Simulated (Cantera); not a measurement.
Cantera with NASA thermochemical tables; ideal gases at 1 bar, condensed phases pure. Values are per mole of reaction as written; species without (g) are pure solids or liquids, kept so even where they would boil at 1 bar.

3 Ti₃O₅ + 3 TiCl₂ ⇌ 5 Ti₂O₃ + 2 TiCl₃(g)

| T (K) | ΔH° (kJ) | ΔS° (J/K) | ΔG° (kJ) | log10 K |
|---|---|---|---|---|
| 300 | … | … | … | … |
| 700 | … | … | … | … |
| 800 | 218.2 | 307.2 | -27.6 | 1.80 |
| 900 | … | … | … | … |
| 1000 | … | … | … | … |
| 1100 | 225.0 | 314.8 | -121.3 | 5.76 |
| 1200 | 224.4 | 314.3 | -152.8 | 6.65 |

**Question.** Complete the blanks.

**Answer.** 
- 300, ΔH° (kJ): 241.2
- 300, ΔS° (J/K): 371.1
- 300, ΔG° (kJ): 129.9
- 300, log10 K: -22.61
- 700, ΔH° (kJ): 213.8
- 700, ΔS° (J/K): 301.4
- 700, ΔG° (kJ): 2.8
- 700, log10 K: -0.21
- 900, ΔH° (kJ): 221.7
- 900, ΔS° (J/K): 311.4
- 900, ΔG° (kJ): -58.6
- 900, log10 K: 3.40
- 1000, ΔH° (kJ): 224.1
- 1000, ΔS° (J/K): 313.9
- 1000, ΔG° (kJ): -89.8
- 1000, log10 K: 4.69
